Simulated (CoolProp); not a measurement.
The fluid at 411.74 K and 0.0348 MPa is compressed adiabatically to 0.16 MPa with isentropic efficiency 0.6. The same conditions are run with several fluids, on thermodynamics alone (safety and materials aside).

Model: reference Helmholtz-energy equation of state of each fluid (o-xylene: Zhou 2012; R1336mzz(Z): McLinden 2020; R141b: Lemmon 2006; benzene: Thol 2012; acetone: Lemmon 2006), in CoolProp.

```
fluid        work (kJ/kg)  final temperature (K)  final density (kg/m³)
-----------  ------------  ---------------------  ---------------------
o-xylene             82.3                  461.6                   4.66
R1336mzz(Z)          54.5                  464.4                   6.91
R141b                78.4             (withheld)                   4.60
benzene               116             (withheld)                   3.16
acetone               158             (withheld)                   2.25
```

Task: Fill in the missing entries.

Result: 
- R141b, final temperature (K): 495.2
- benzene, final temperature (K): 484.7
- acetone, final temperature (K): 503.5
